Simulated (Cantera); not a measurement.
A closed system holds: 1 mol CCl4, held at 3200 K and 0.610 bar.

Cantera equilibrium calculation (NASA polynomials, part measured and part estimated; ideal gas, pure solids and liquids). Candidate condensed phases: C; 14 gas species. The tables' values for CCl are old estimates; treat these amounts as uncertain. Equilibrium is a limit: real reactors are often held back by kinetics, nucleation or transport.

Base state: Cl 0.991, C3 0.00375, Cl2 0.00344, C 0.000494, C2 0.000397, C2Cl2 0.000253, CCl 0.000170, C5 0.000121 (mole fractions); condensed: C(graphite).

Task: What changes in the equilibrium state with this change: 0.18 mol HF added?

Result: 
| species | before | after |
|---|---|---|
| Cl | 0.991 | 0.930 |
| HF | 0 | 0.0235 |
| HCl | 0 | 0.0177 |
| F | 0 | 0.0159 |
| CF | 0 | 0.00272 |
| H | 0 | 0.00166 |
| C(graphite), mol | 0.944 | 0.928 |
Further candidate phases: C6H6, C7H8, C8H18.

Task: What changes in the equilibrium state with this change: temperature from 3200 K to 2575 K?

Result: 
```json
[
 {"species": "Cl", "before": "0.991", "after": "0.966"},
 {"species": "Cl2", "before": "0.00344", "after": "0.0339"},
 {"species": "C2Cl2", "before": "0.000253", "after": "0.000377"},
 {"species": "C3", "before": "0.00375", "after": "2.53e-6"},
 {"species": "C5", "before": "0.000121", "after": "1.03e-8"},
 {"species": "C4", "before": "2.17e-5", "after": "2.10e-9"},
 {"species": "C(graphite), mol", "before": "0.944", "after": "0.997"}
]
```
